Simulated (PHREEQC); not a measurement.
Dissolve 3e-06 mol/kgw Na2SiF6 at 25 °C. Closed to the air; pH follows from the charge balance.

All values are PHREEQC results (ion-association model, phreeqc.dat), not measurements.

### Question
Give the saturation index SI = log(IAP/K) of Chalcedony (SiO2), SiO2(a) (SiO2), Quartz (SiO2), before anything precipitates. Which could form?

### Answer
Chalcedony -1.97; SiO2(a) -2.81; Quartz -1.54. All of them are undersaturated. (pH 4.93.)

SiF6-2 is the database's only silicon fluoride.

A positive SI says that a solid can form, not how fast.
